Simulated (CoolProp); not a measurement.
The fluid at 298.15 K and 5.32 MPa is throttled through a valve to 1.18 MPa with no heat exchange. The same conditions are run with several fluids, on thermodynamics alone (safety and materials aside).

The numbers come from the reference Helmholtz-energy equation of state of each fluid (c-C4F8 (RC318): Platzer 1990; dodecamethylcyclohexasiloxane (D6): Colonna 2008; diethyl ether: Thol 2014; R236FA: Pan 2012; R227EA: Lemmon 2016) in CoolProp. The equations of Platzer and Polt are older, rougher fits.

### Question
Rank c-C4F8 (RC318), dodecamethylcyclohexasiloxane (D6), diethyl ether, R236FA, R227EA by temperature change (K), highest first.

### Answer
dodecamethylcyclohexasiloxane (D6) (+1.8), diethyl ether (+1.3), R236FA (+0.7), c-C4F8 (RC318) (+0.6), R227EA (+0.4)

```csv
fluid,final density (kg/m³)
c-C4F8 (RC318),1500
dodecamethylcyclohexasiloxane (D6),969
diethyl ether,708
R236FA,1360
R227EA,1390
```
